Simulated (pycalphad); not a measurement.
Source of the numbers: pycalphad with the COST 507 light-alloy database (1999); pressure 1 atm. These are 1990s assessments: newer ones move some temperatures and phases. Amounts are mole fractions of atoms.

**Question.** Compare equilibrium and Scheil-Gulliver solidification of Ti-2.144Si (wt.%).

**Answer.** Both start at the liquidus, 1878 K. In full equilibrium the last liquid goes at 1652 K (range 226 K), and at 1625 K the alloy holds bcc. With no diffusion in the solid (Scheil-Gulliver, steps of 4 K) the liquid lasts to an invariant point at 1613 K (range 265 K), where the last 0.21 of it freezes; the solid then holds bcc 0.94, SI3TI5 0.06.

```csv
"last step ahead of the change, T (K)",liquid left there,liquid composition there (wt.%),solids forming below it
1878,1.00,2.1 Si,bcc
1613,0.21,8.1 Si,bcc + SI3TI5
```
Solids once formed stay as they are in this model, so peritectic reactions do not proceed; the changes are located to one step.
